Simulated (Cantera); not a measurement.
An isothermal, constant-pressure homogeneous reactor starts with C2H4 : O2 : N2 = 0.016 : 0.028 : 1 (molar parts), equivalence ratio 1.7, at 1075 K and 7.70 atm.

Detailed kinetics in Cantera: GRI-Mech 3.0 (53 species, 325 reactions). GRI-Mech 3.0 was tuned for natural gas; its chemistry of ethylene as a main component is partial and can be far from experiment. The temperature is held fixed by assumption; the heat of reaction is taken as removed at once.

Task: Predict: x(C2H4) at 80.0 s; x(CH3) at 80.0 s; x(H2O) at 80.0 s.

Result: 
```
Item                                                   Value
-----------------  -----------------------------------------
x(C2H4) at 80.0 s  0.000832 (gas-phase equilibrium 2.20e-12)
x(CH3) at 80.0 s    1.40e-8 (gas-phase equilibrium 2.71e-12)
x(H2O) at 80.0 s       0.0203 (gas-phase equilibrium 0.0110)
```
